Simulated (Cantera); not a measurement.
Input (Python, Cantera) and output of one run.

```python
import numpy as np
import cantera as ct

gas_names = """
    C CCL CCL2 CCL3 CCL4 CH CHCL CHCL3 CH2 CH2CL2 CH3 CH3CL CH4 C2 C2CL2 C2CL4 C2CL6 C2H C2HCL
    C2H2,acetylene C2H2,vinylidene C2H3,vinyl C2H4 C2H5 C2H6 C3 C3H3,propargyl C3H4,allene C3H4,propyne
    C3H4,cyclo- C3H5,allyl C3H6,propylene C3H6,cyclo- C3H7,n-propyl C3H7,i-propyl C3H8 C4 C4H2
    C4H4,1,3-cyclo- C4H6,butadiene C4H6,2-butyne C4H6,cyclo- C4H8,1-butene C4H8,cis2-buten
    C4H8,tr2-butene C4H8,isobutene C4H8,cyclo- C4H9,n-butyl C4H9,i-butyl C4H9,s-butyl C4H9,t-butyl
    C4H10,isobutane C4H10,n-butane C5 C5H6,1,3cyclo- C5H8,cyclo- C5H10,1-pentene C5H10,cyclo-
    C5H11,pentyl C5H11,t-pentyl C5H12,n-pentane C5H12,i-pentane CH3C(CH3)2CH3 C6H2 C6H5,phenyl C6H6
    C6H10,cyclo- C6H12,1-hexene C6H12,cyclo- C6H13,n-hexyl C7H7,benzyl C7H8 C7H14,1-heptene
    C7H15,n-heptyl C7H16,n-heptane C8H8,styrene C8H10,ethylbenz C8H16,1-octene C8H17,n-octyl
    C8H18,isooctane C8H18,n-octane C9H19,n-nonyl C10H8,naphthale C10H21,n-decyl C12H9,o-bipheny
    C12H10,bipheny CL CL2 H HCL H2
""".split()
cond_names = """
    C(gr) C6H6(L) C7H8(L) C8H18(L),n-octa
""".split()


def load(file, names, dense=False):
    # The tables refer to 1 bar. Condensed volumes are neglected.
    table = {s.name: s for s in ct.Species.list_from_file(file)}
    out = []
    for n in names:
        d = dict(table[n].input_data)
        d["thermo"] = dict(d["thermo"], **{"reference-pressure": 1e5})
        if dense:
            d["equation-of-state"] = {"model": "constant-volume", "density": "1e6 g/cm^3"}
        out.append(ct.Species.from_dict(d))
    return out


gas = ct.Solution(thermo="ideal-gas", species=load("nasa_gas.yaml", gas_names))
cond = {s.name: ct.Solution(thermo="fixed-stoichiometry", species=[s], name=s.name)
        for s in load("nasa_condensed.yaml", cond_names, dense=True)}
atoms = {
    'CH3Cl': {'C': 1, 'H': 3, 'CL': 1},
    'HCl': {'H': 1, 'CL': 1},
}
top_T = {'C(gr)': 4500}  # K; cautious upper limits of use, not melting points


def equilibrate(T, P, feed):
    n = {}
    for name, mol in feed.items():
        for a, k in atoms[name].items():
            n[a] = n.get(a, 0.0) + k * mol
    gas.TPX = T, P, n
    mass = sum(n.values()) * gas.mean_molecular_weight
    gas.equilibrate("TP")
    valid = [c for c in cond.values() if c.min_temp <= T <= top_T.get(c.name, c.max_temp)]
    mix = ct.Mixture([(gas, mass / gas.mean_molecular_weight)] + [(c, 0.0) for c in valid])
    mix.T, mix.P = T, P
    mix.equilibrate("TP", solver="vcs", rtol=1e-11, max_steps=5000)
    return mix


results = []
feed = {'CH3Cl': 1, 'HCl': 0.23}  # mol
for P in [1, 3.2, 10, 32, 100, 320, 1000, 3200, 10000, 32000, 100000]:
    for T in [2573, 2623, 2673, 2723, 2773, 2823, 2873, 2923, 2973, 3023, 3073, 3123]:
        mix = equilibrate(T, P, feed)
        results.append((T, P, feed, dict(zip(mix.species_names, mix.species_moles))))

for T, P, feed, n in results:
    print(f"{T:7g} {P:10.4g}  " + (" + ".join(c for c in cond_names if n.get(c, 0) > 1e-12) or "gas only"))
```

Result:

```
   2573          1  gas only
   2623          1  gas only
   2673          1  gas only
   2723          1  gas only
   2773          1  gas only
   2823          1  gas only
   2873          1  gas only
   2923          1  gas only
   2973          1  gas only
   3023          1  gas only
   3073          1  gas only
   3123          1  gas only
   2573        3.2  C(gr)
   2623        3.2  gas only
   2673        3.2  gas only
   2723        3.2  gas only
   2773        3.2  gas only
   2823        3.2  gas only
   2873        3.2  gas only
   2923        3.2  gas only
   2973        3.2  gas only
   3023        3.2  gas only
   3073        3.2  gas only
   3123        3.2  gas only
   2573         10  C(gr)
   2623         10  C(gr)
   2673         10  gas only
   2723         10  gas only
   2773         10  gas only
   2823         10  gas only
   2873         10  gas only
   2923         10  gas only
   2973         10  gas only
   3023         10  gas only
   3073         10  gas only
   3123         10  gas only
   2573         32  C(gr)
   2623         32  C(gr)
   2673         32  C(gr)
   2723         32  C(gr)
   2773         32  gas only
   2823         32  gas only
   2873         32  gas only
   2923         32  gas only
   2973         32  gas only
   3023         32  gas only
   3073         32  gas only
   3123         32  gas only
   2573        100  C(gr)
   2623        100  C(gr)
   2673        100  C(gr)
   2723        100  C(gr)
   2773        100  C(gr)
   2823        100  C(gr)
   2873        100  gas only
   2923        100  gas only
   2973        100  gas only
   3023        100  gas only
   3073        100  gas only
   3123        100  gas only
   2573        320  C(gr)
   2623        320  C(gr)
   2673        320  C(gr)
   2723        320  C(gr)
   2773        320  C(gr)
   2823        320  C(gr)
   2873        320  C(gr)
   2923        320  C(gr)
   2973        320  gas only
   3023        320  gas only
   3073        320  gas only
   3123        320  gas only
   2573       1000  C(gr)
   2623       1000  C(gr)
   2673       1000  C(gr)
   2723       1000  C(gr)
   2773       1000  C(gr)
   2823       1000  C(gr)
   2873       1000  C(gr)
   2923       1000  C(gr)
   2973       1000  C(gr)
   3023       1000  C(gr)
   3073       1000  gas only
   3123       1000  gas only
   2573       3200  C(gr)
   2623       3200  C(gr)
   2673       3200  C(gr)
   2723       3200  C(gr)
   2773       3200  C(gr)
   2823       3200  C(gr)
   2873       3200  C(gr)
   2923       3200  C(gr)
   2973       3200  C(gr)
   3023       3200  C(gr)
   3073       3200  C(gr)
   3123       3200  C(gr)
   2573      1e+04  C(gr)
   2623      1e+04  C(gr)
   2673      1e+04  C(gr)
   2723      1e+04  C(gr)
   2773      1e+04  C(gr)
   2823      1e+04  C(gr)
   2873      1e+04  C(gr)
   2923      1e+04  C(gr)
   2973      1e+04  C(gr)
   3023      1e+04  C(gr)
   3073      1e+04  C(gr)
   3123      1e+04  C(gr)
   2573    3.2e+04  C(gr)
   2623    3.2e+04  C(gr)
   2673    3.2e+04  C(gr)
   2723    3.2e+04  C(gr)
   2773    3.2e+04  C(gr)
   2823    3.2e+04  C(gr)
   2873    3.2e+04  C(gr)
   2923    3.2e+04  C(gr)
   2973    3.2e+04  C(gr)
   3023    3.2e+04  C(gr)
   3073    3.2e+04  C(gr)
   3123    3.2e+04  C(gr)
   2573      1e+05  C(gr)
   2623      1e+05  C(gr)
   2673      1e+05  C(gr)
   2723      1e+05  C(gr)
   2773      1e+05  C(gr)
   2823      1e+05  C(gr)
   2873      1e+05  C(gr)
   2923      1e+05  C(gr)
   2973      1e+05  C(gr)
   3023      1e+05  C(gr)
   3073      1e+05  C(gr)
   3123      1e+05  C(gr)
```

These are equilibrium values from Cantera (NASA tables, ideal gas, pure condensed phases), not measurements of a reactor.
